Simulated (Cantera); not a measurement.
## Reactions in the system H-N-Nb-O

Cantera with NASA thermochemical tables; ideal gases at 1 bar, condensed phases pure. Values are per mole of reaction as written; species without (g) are pure solids or liquids, kept so even where they would boil at 1 bar. NbO: taken at fixed stoichiometry.

3 Nb + 2 O3(g) → 3 NbO2(g)

| T (K) | ΔH° (kJ) | ΔS° (J/K) | ΔG° (kJ) | log10 K |
|---|---|---|---|---|
| 2075 | -945.6 | 174.3 | -1307.3 | 32.91 |
| 2125 | -949.2 | 172.6 | -1316.0 | 32.35 |
| 2175 | -952.9 | 170.9 | -1324.6 | 31.81 |
| 2225 | -956.9 | 169.1 | -1333.1 | 31.29 |
| 2275 | -961.0 | 167.2 | -1341.5 | 30.80 |
| 2325 | -965.3 | 165.4 | -1349.8 | 30.32 |
| 2375 | -969.9 | 163.4 | -1358.0 | 29.87 |

O2(g) + 4 NbO2 → 2 Nb2O5

```csv
T (K),ΔH° (kJ),ΔS° (J/K),ΔG° (kJ),log10 K,condensed phases
2075,-407.6,-40.4,-323.8,8.15,"NbO2(s), Nb2O5(l)"
2125,-401.9,-37.7,-321.9,7.91,"NbO2(s), Nb2O5(l)"
2175,-396.2,-35.0,-320.0,7.69,"NbO2(s), Nb2O5(l)"
2225,-760.9,-202.7,-309.9,7.27,"NbO2(l), Nb2O5(l)"
2275,-757.4,-201.2,-299.8,6.88,"NbO2(l), Nb2O5(l)"
2325,-753.9,-199.6,-289.7,6.51,"NbO2(l), Nb2O5(l)"
2375,-750.5,-198.2,-279.8,6.15,"NbO2(l), Nb2O5(l)"
```

6 NbO2(g) + 2 NH3(g) → 2 N(g) + 6 NbO + 3 H2O2(g)

```csv
T (K),ΔH° (kJ),ΔS° (J/K),ΔG° (kJ),log10 K,condensed phases
2075,-507.3,-554.5,643.3,-16.19,NbO(s)
2125,-500.2,-551.1,670.9,-16.49,NbO(s)
2175,-492.9,-547.7,698.4,-16.77,NbO(s)
2225,26.6,-312.6,722.2,-16.95,NbO(l)
2275,34.1,-309.3,737.8,-16.94,NbO(l)
2325,41.5,-306.1,753.2,-16.92,NbO(l)
2375,49.0,-302.9,768.4,-16.90,NbO(l)
```
